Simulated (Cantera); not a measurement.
An isothermal, constant-pressure homogeneous reactor starts with C2H6 : O2 : N2 = 0.0038 : 0.0022 : 1 (molar parts), equivalence ratio 6.0, at 1100 K and 1.30 bar.

Cantera simulation using GRI-Mech 3.0 (53 species, 325 reactions); the numbers are that mechanism's predictions, not measurements. GRI-Mech 3.0 stops at C3 and has no aromatics, soot or wall deposition, so with more carbon than oxygen in the feed, carbon stays in small species such as C2H2 where larger ones or solid carbon would form.

One state of this run: x C2H6 = 0.00311; x O2 = 0.00209; x NO2 = <1e-12; x HCN = <1e-12; x CO2 = 8.74e-8; x N2O = 2.30e-10; x CH2CO = 4.26e-6. x: mole fraction; the columns are a selection and need not sum to one.

Task: Which value of t (s) does it belong to?
A) 0.00196
B) 0.0226
C) 3.00
D) 0.0766

Result: B, 0.0226
